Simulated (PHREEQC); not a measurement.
Part of a PHREEQC output (ion-association model, phreeqc.dat) (species under 1e-09 mol/kgw left out):

```
Initial solution 1.

-----------------------------Solution composition------------------------------

	Elements           Molality       Moles

	Cl                1.220e+00   1.220e+00
	Li                7.100e-01   7.100e-01
	Mg                2.100e-01   2.100e-01
	Mn(2)             4.500e-02   4.500e-02

----------------------------Description of solution----------------------------

                                       pH  =   6.184      Charge balance
                                       pe  =   4.000
    Specific Conductance (µS/cm,  25°C)  = 78640
                        Density (g/cm³)  =   1.05424
                               Volume (L)  =   1.00144
                        Activity of water  =   0.963
                 Ionic strength (mol/kgw)  =   1.425e+00
                       Mass of water (kg)  =   1.000e+00
                 Total alkalinity (eq/kg)  =   4.041e-14
                       Temperature (°C)  =  25.00
                           Pressure (atm)  = 500.00
                  Electrical balance (eq)  =   1.449e-10
 Percent error, 100*(Cat-|An|)/(Cat+|An|)  =   0.00
                               Iterations  =   4
                                  Total H  = 1.110124e+02
                                  Total O  = 5.550622e+01

----------------------------Distribution of species----------------------------

                                               Log       Log       Log    mole V
   Species          Molality    Activity  Molality  Activity     Gamma  cm³/mol

   H+              8.862e-07   6.549e-07    -6.052    -6.184    -0.131      0.00
   OH-             3.802e-08   2.134e-08    -7.420    -7.671    -0.251      0.04
   H2O             5.551e+01   9.633e-01     1.744    -0.016     0.000     17.68
Cl            1.220e+00
   Cl-             1.193e+00   7.167e-01     0.077    -0.145    -0.221     19.28
   MnCl+           2.208e-02   1.390e-02    -1.656    -1.857    -0.201     -0.36
   MnCl3-          1.103e-03   6.946e-04    -2.957    -3.158    -0.201     48.59
   MnCl2           7.993e-04   1.110e-03    -3.097    -2.955     0.143     85.89
Li            7.100e-01
   Li+             7.100e-01   4.718e-01    -0.149    -0.326    -0.177      0.62
Mg            2.100e-01
   Mg+2            2.100e-01   7.133e-02    -0.678    -1.147    -0.469    -16.56
   MgOH+           5.735e-07   3.898e-07    -6.241    -6.409    -0.168     (0)
Mn(2)         4.500e-02
   MnCl+           2.208e-02   1.390e-02    -1.656    -1.857    -0.201     -0.36
   Mn+2            2.102e-02   4.100e-03    -1.677    -2.387    -0.710    -12.32
   MnCl3-          1.103e-03   6.946e-04    -2.957    -3.158    -0.201     48.59
   MnCl2           7.993e-04   1.110e-03    -3.097    -2.955     0.143     85.89
   MnOH+           2.747e-07   1.729e-07    -6.561    -6.762    -0.201     (0)

------------------------------Saturation indices-------------------------------

  Phase               SI** log IAP   log K(298 K, 500 atm)

  H2(g)           -20.42    -23.77   -3.35  H2
  H2O(g)           -1.36     -0.02    1.35  H2O
  Hausmannite     -10.49     50.24   60.73  Mn3O4
  Manganite        -5.00     20.13   25.14  MnOOH
  O2(g)           -42.17    -45.33   -3.16  O2
  Pyrochroite      -5.05      9.95   15.00  Mn(OH)2
  Pyrolusite      -10.72     30.30   41.02  MnO2:H2O

**For a gas, SI = log10(fugacity). Fugacity = pressure * phi / 1 atm.
  For ideal gases, phi = 1.
```

**Question.** What share of the Cl does its main species hold, and what mean charge does dissolved Cl carry?

**Answer.** Cl- holds 98 % of the Cl; over all its species the charge per Cl is -0.96.

No solid was allowed to form. The ionic strength is past about 0.7 mol/kgw, beyond the range of this activity model, so the values are rough. Species that the database lacks are ignored. Under pressure, the constants of complexes without a molar volume in the database are unreliable. Rows of some solids may be left out of the saturation table. The pe isn't typed and stays at its default of 4, so the indices of metals, sulfur and redox gases mean little. Solids without a molar volume get a wrong pressure term in the table.
